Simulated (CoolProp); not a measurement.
A single-stage vapour-compression cycle with the fluid: evaporating at 303.15 K (dew point), condensing at 342.15 K (bubble point), superheat 2 K, subcooling 2 K, compressor efficiency 0.9, no pressure losses. The same conditions are run with several fluids, on thermodynamics alone (safety and materials aside).

Model: reference Helmholtz-energy equation of state of each fluid (R141b: Lemmon 2006; n-perfluorobutane: Gao 2022; R1233zd(E): Akasaka 2022; c-C4F8 (RC318): Platzer 1990; R115: Lemmon 2016; R1234ze(E): Thol 2016), in CoolProp. The equations of Platzer and Polt are older, rougher fits.

```tsv
fluid	cooling COP	pressure ratio	discharge temperature (K)	refrigerating effect (kJ/kg)	volumetric capacity (kJ/m³)
R141b	6.19	3.36	347.0	181	817
n-perfluorobutane	4.42	2.87	342.2	43.7	1440
R1233zd(E)	5.95	3.21	342.1	144	1220
c-C4F8 (RC318)	4.88	2.86	342.1	59.9	1940
R115	4.02	2.42	344.3	46.4	3710
R1234ze(E)	5.30	2.72	344.1	110	3320
```

The compression ends wet for: n-perfluorobutane; R1233zd(E); c-C4F8 (RC318).
